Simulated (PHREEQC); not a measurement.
A made-up water analysis in mg/L, 25 °C, pH 6.32, pe -0.1: Na 34.1; K 10.1; Ca 7.26; Mg 6.59; Cl 60.1; S(6) as SO4 34.5; Alkalinity as HCO3 11.9; Ba 2.75; B 0.282; Sr 1.09.

Valence states are taken as typed.

The numbers come from PHREEQC with the ion-association model, phreeqc.dat.

| quantity | before | after |
|---|---|---|
| SO4-2 (mol/kgw) | 0.000336 | 0.00122 |
| Mg+2 (mol/kgw) | 0.000258 | 0.000968 |
| CO2 (mol/kgw) | 0.000197 | 0.000737 |
| Ca+2 (mol/kgw) | 0.000175 | 0.000662 |
| SI of Barite (BaSO4) | +1.41 | +2.34 |
| SI of Celestite (SrSO4) | -1.96 | -0.99 |

Task: Which change was made?
A. temperature from 25 to 70 °C at the same typed pH
B. all concentrations times 4 at the same typed pH
C. Ca from 7.26 to 3.63 mg/L
D. pH from 6.32 to 5.82 at the same alkalinity

Result: B, all concentrations times 4 at the same typed pH

Precipitation was switched off in this run. Some of these states are supersaturated (in Barite, for instance).
